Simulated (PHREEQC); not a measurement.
PHREEQC input (ion-association model, phreeqc.dat):

```
SOLUTION 1
  temp 80
  units mol/kgw
  pH 7 charge
  F 0.078
  S(6) 0.24
  C(4) 1 CO2(g) -2
END
```

Output:

```
Initial solution 1.

-----------------------------Solution composition------------------------------

	Elements           Molality       Moles

	C(4)              1.190e-04   1.190e-04  Equilibrium with CO2(g)
	F                 7.800e-02   7.800e-02
	S(6)              2.400e-01   2.400e-01

----------------------------Description of solution----------------------------

                                       pH  =   0.717      Charge balance
                                       pe  =   4.000
    Specific Conductance (µS/cm,  80°C)  = 187671
                        Density (g/cm³)  =   0.98570
                               Volume (L)  =   1.03997
                        Activity of water  =   0.990
                 Ionic strength (mol/kgw)  =   2.587e-01
                       Mass of water (kg)  =   1.000e+00
                 Total alkalinity (eq/kg)  =  -5.580e-01
                       Total CO2 (mol/kg)  =   1.190e-04
                       Temperature (°C)  =  80.00
                  Electrical balance (eq)  =  -9.232e-10
 Percent error, 100*(Cat-|An|)/(Cat+|An|)  =  -0.00
                               Iterations  =  18
                                  Total H  = 1.115704e+02
                                  Total O  = 5.646645e+01

----------------------------Distribution of species----------------------------

                                               Log       Log       Log    mole V
   Species          Molality    Activity  Molality  Activity     Gamma  cm³/mol

   H+              2.495e-01   1.919e-01    -0.603    -0.717    -0.114      0.00
   OH-             2.020e-12   1.331e-12   -11.695   -11.876    -0.181     -3.61
   H2O             5.551e+01   9.904e-01     1.744    -0.004     0.000     18.54
C(4)          1.190e-04
   CO2             1.190e-04   1.263e-04    -3.925    -3.899     0.026     37.40
   (CO2)2          1.042e-09   1.106e-09    -8.982    -8.956     0.026     74.80
   HCO3-           4.232e-10   2.992e-10    -9.373    -9.524    -0.151     26.68
   CO3-2           4.675e-19   1.168e-19   -18.330   -18.933    -0.602     -6.65
F             7.800e-02
   HF              7.776e-02   8.253e-02    -1.109    -1.083     0.026     13.90
   F-              1.471e-04   9.688e-05    -3.832    -4.014    -0.181     -1.92
   HF2-            4.821e-05   3.427e-05    -4.317    -4.465    -0.148     23.03
H(0)          3.093e-13
   H2              1.546e-13   1.641e-13   -12.811   -12.785     0.026     28.57
O(0)          0.000e+00
   O2              0.000e+00   0.000e+00   -51.859   -51.833     0.026     33.17
S(6)          2.400e-01
   HSO4-           2.307e-01   1.640e-01    -0.637    -0.785    -0.148     41.99
   SO4-2           9.260e-03   2.146e-03    -2.033    -2.668    -0.635     18.03

------------------------------Saturation indices-------------------------------

  Phase               SI** log IAP   log K(353 K,   1 atm)

  CO2(g)           -2.00     -3.90   -1.90  CO2	 Pressure   0.0 atm, phi 1.000
  H2(g)            -9.66    -12.78   -3.13  H2
  H2O(g)           -0.34     -0.00    0.33  H2O
  O2(g)           -48.73    -51.83   -3.11  O2

**For a gas, SI = log10(fugacity). Fugacity = pressure * phi / 1 atm.
  For ideal gases, phi = 1.
```

Precipitation was switched off in this run. At this temperature some constants are extrapolated from 25 °C, and those without enthalpy data are left unchanged. Rows of some solids may be left out of the saturation table. The pe isn't typed and stays at its default of 4, so the indices of metals, sulfur and redox gases mean little. Solids whose constants lack an enthalpy keep their 25 °C log K in the table.
